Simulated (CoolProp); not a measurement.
A simple Rankine cycle with isopentane: condensing at 313.15 K, boiler at 2.57 MPa, turbine inlet 457.7 K, turbine efficiency 0.65, pump efficiency 0.6, no recuperator. Each further row changes one setting.

Computed with CoolProp (reference Helmholtz-energy equation of state, Lemmon 2006). It is a short technical equation, of lower accuracy than the large ones.

```json
[
 {"case": "as stated", "thermal efficiency (%)": "12.2", "net work (kJ/kg)": "…", "heat in (kJ/kg)": "563", "turbine exit temperature (K)": "395.3", "volume ratio over the turbine": "22.2"},
 {"case": "turbine inlet 477.7 K", "thermal efficiency (%)": "12.1", "net work (kJ/kg)": "…", "heat in (kJ/kg)": "623", "turbine exit temperature (K)": "420.0", "volume ratio over the turbine": "20.4"},
 {"case": "condensing temperature 305.15 K", "thermal efficiency (%)": "13.1", "net work (kJ/kg)": "75.9", "heat in (kJ/kg)": "582", "turbine exit temperature (K)": "391.6", "volume ratio over the turbine": "…"},
 {"case": "boiler pressure 1.8 MPa", "thermal efficiency (%)": "11.2", "net work (kJ/kg)": "66.5", "heat in (kJ/kg)": "593", "turbine exit temperature (K)": "410.2", "volume ratio over the turbine": "…"},
 {"case": "turbine efficiency 0.55", "thermal efficiency (%)": "…", "net work (kJ/kg)": "57.3", "heat in (kJ/kg)": "563", "turbine exit temperature (K)": "400.8", "volume ratio over the turbine": "22.6"}
]
```

**Question.** Some entries are withheld; supply them.

**Answer.** 
- as stated, net work (kJ/kg): 68.9
- turbine inlet 477.7 K, net work (kJ/kg): 75.6
- condensing temperature 305.15 K, volume ratio over the turbine: 28.7
- boiler pressure 1.8 MPa, volume ratio over the turbine: 13.4
- turbine efficiency 0.55, thermal efficiency (%): 10.2
